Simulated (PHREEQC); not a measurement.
PHREEQC input (ion-association model, wateq4f.dat):

```
SOLUTION_SPECIES
  PO4-3 + 3H+ = H3PO4  # constants of phreeqc.dat
    -log_k 21.721
    -delta_h -10.1 kJ
SOLUTION 1
  temp 25
  units mol/kgw
  pH 7 charge
  P 0.025
  Na 0.02634
  B 0.00268
END
```

Output (species under 1e-12 mol/kgw left out):

```
Initial solution 1.

-----------------------------Solution composition------------------------------

	Elements           Molality       Moles

	B                 2.680e-03   2.680e-03
	Na                2.634e-02   2.634e-02
	P                 2.500e-02   2.500e-02

----------------------------Description of solution----------------------------

                                       pH  =   5.750      Charge balance
                                       pe  =   4.000
                        Activity of water  =   0.999
                 Ionic strength (mol/kgw)  =   2.762e-02
                       Mass of water (kg)  =   1.000e+00
                 Total alkalinity (eq/kg)  =   1.340e-03
                       Temperature (°C)  =  25.00
                  Electrical balance (eq)  =  -3.631e-14
 Percent error, 100*(Cat-|An|)/(Cat+|An|)  =  -0.00
                               Iterations  =   8
                                  Total H  = 1.110691e+02
                                  Total O  = 5.561426e+01

----------------------------Distribution of species----------------------------

                                               Log       Log       Log    mole V
   Species          Molality    Activity  Molality  Activity     Gamma  cm³/mol

   H+              2.029e-06   1.780e-06    -5.693    -5.750    -0.057      0.00
   OH-             6.620e-09   5.619e-09    -8.179    -8.250    -0.071     (0)
   H2O             5.551e+01   9.991e-01     1.744    -0.000     0.000     18.07
B             2.680e-03
   H3BO3           2.679e-03   2.696e-03    -2.572    -2.569     0.003     (0)
   H2BO3-          1.035e-06   8.717e-07    -5.985    -6.060    -0.075     (0)
Na            2.634e-02
   Na+             2.630e-02   2.252e-02    -1.580    -1.647    -0.067     (0)
   NaHPO4-         3.622e-05   3.115e-05    -4.441    -4.507    -0.065     (0)
P             2.500e-02
   H2PO4-          2.365e-02   2.034e-02    -1.626    -1.692    -0.065     (0)
   HPO4-2          1.310e-03   7.095e-04    -2.883    -3.149    -0.266     (0)
   NaHPO4-         3.622e-05   3.115e-05    -4.441    -4.507    -0.065     (0)
   H3PO4           5.296e-06   5.330e-06    -5.276    -5.273     0.003     (0)
   PO4-3           7.142e-10   1.797e-10    -9.146    -9.745    -0.599     (0)

------------------------------Saturation indices-------------------------------

  Phase               SI** log IAP   log K(298 K,   1 atm)

  H2(g)           -19.50    -22.65   -3.15  H2
  H2O(g)           -1.51     -0.00    1.51  H2O
  O2(g)           -44.19    -47.08   -2.89  O2

**For a gas, SI = log10(fugacity). Fugacity = pressure * phi / 1 atm.
  For ideal gases, phi = 1.
```

This is a speciation only: nothing precipitates in the calculation. H3PO4, which wateq4f.dat lacks, is added to it with the constant of phreeqc.dat. Rows of some solids may be left out of the saturation table. The pe isn't typed and stays at its default of 4, so the indices of metals, sulfur and redox gases mean little.
